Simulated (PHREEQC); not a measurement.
PHREEQC input (ion-association model, wateq4f.dat):

```
SOLUTION 1
  temp 62
  units mol/kgw
  pH 7 charge
  S(6) 0.2502
  Ni 0.19
  Na 0.118
  Fe(2) 0.0012
END
```

Output (species under 1e-10 mol/kgw left out):

```
Initial solution 1.

-----------------------------Solution composition------------------------------

	Elements           Molality       Moles

	Fe(2)             1.200e-03   1.200e-03
	Na                1.180e-01   1.180e-01
	Ni                1.900e-01   1.900e-01
	S(6)              2.502e-01   2.502e-01

----------------------------Description of solution----------------------------

                                       pH  =   5.698      Charge balance
                                       pe  =   4.000
                        Activity of water  =   0.993
                 Ionic strength (mol/kgw)  =   4.610e-01
                       Mass of water (kg)  =   1.000e+00
                 Total alkalinity (eq/kg)  =  -1.694e-14
                       Temperature (°C)  =  62.00
                  Electrical balance (eq)  =   1.307e-11
 Percent error, 100*(Cat-|An|)/(Cat+|An|)  =   0.00
                               Iterations  =   9
                                  Total H  = 1.110125e+02
                                  Total O  = 5.650704e+01

----------------------------Distribution of species----------------------------

                                               Log       Log       Log    mole V
   Species          Molality    Activity  Molality  Activity     Gamma  cm³/mol

   H+              2.659e-06   2.007e-06    -5.575    -5.698    -0.122      0.00
   OH-             8.224e-08   5.102e-08    -7.085    -7.292    -0.207     (0)
   H2O             5.551e+01   9.927e-01     1.744    -0.003     0.000     18.34
Fe(2)         1.200e-03
   FeSO4           7.397e-04   8.225e-04    -3.131    -3.085     0.046     (0)
   Fe+2            4.600e-04   1.079e-04    -3.337    -3.967    -0.630     (0)
   FeOH+           2.948e-07   1.974e-07    -6.530    -6.705    -0.174     (0)
   FeHSO4+         2.066e-08   1.477e-08    -7.685    -7.831    -0.146     (0)
Na            1.180e-01
   Na+             1.028e-01   7.109e-02    -0.988    -1.148    -0.160     (0)
   NaSO4-          1.515e-02   1.031e-02    -1.820    -1.987    -0.167     (0)
Ni            1.900e-01
   NiSO4           1.114e-01   1.239e-01    -0.953    -0.907     0.046     (0)
   Ni+2            7.811e-02   2.038e-02    -1.107    -1.691    -0.584     (0)
   Ni(SO4)2-2      4.514e-04   1.178e-04    -3.345    -3.929    -0.584     (0)
   NiOH+           1.970e-05   1.408e-05    -4.706    -4.852    -0.146     (0)
   Ni(OH)2         4.484e-10   4.986e-10    -9.348    -9.302     0.046     (0)
S(6)          2.502e-01
   SO4-2           1.220e-01   2.349e-02    -0.914    -1.629    -0.715     (0)
   NiSO4           1.114e-01   1.239e-01    -0.953    -0.907     0.046     (0)
   NaSO4-          1.515e-02   1.031e-02    -1.820    -1.987    -0.167     (0)
   FeSO4           7.397e-04   8.225e-04    -3.131    -3.085     0.046     (0)
   Ni(SO4)2-2      4.514e-04   1.178e-04    -3.345    -3.929    -0.584     (0)
   HSO4-           1.739e-05   1.139e-05    -4.760    -4.944    -0.184     (0)
   FeHSO4+         2.066e-08   1.477e-08    -7.685    -7.831    -0.146     (0)

------------------------------Saturation indices-------------------------------

  Phase               SI** log IAP   log K(335 K,   1 atm)

  Bunsenite        -0.81      9.70   10.51  NiO
  H2(g)           -19.40    -22.69   -3.29  H2
  H2O(g)           -0.66     -0.00    0.66  H2O
  Melanterite      -3.76     -5.62   -1.86  FeSO4:7H2O
  Mirabilite       -4.38     -3.96    0.42  Na2SO4:10H2O
  Morenosite       -1.22     -3.34   -2.12  NiSO4:7H2O
  Ni(OH)2          -3.57      9.70   13.26  Ni(OH)2
  Ni4(OH)6SO4      -6.23     25.77   32.00  Ni4(OH)6SO4
  O2(g)           -33.32    -36.39   -3.07  O2
  Retgersite       -1.39     -3.34   -1.95  NiSO4:6H2O
  Thenardite       -3.70     -3.93   -0.23  Na2SO4

**For a gas, SI = log10(fugacity). Fugacity = pressure * phi / 1 atm.
  For ideal gases, phi = 1.
```

No solid was allowed to form. Species that the database lacks are ignored. Away from 25 °C the constants follow the database's enthalpies or fits; those with neither stay at their 25 °C values. Rows of some solids may be left out of the saturation table. The pe isn't typed and stays at its default of 4, so the indices of metals, sulfur and redox gases mean little. Solids whose constants lack an enthalpy keep their 25 °C log K in the table.
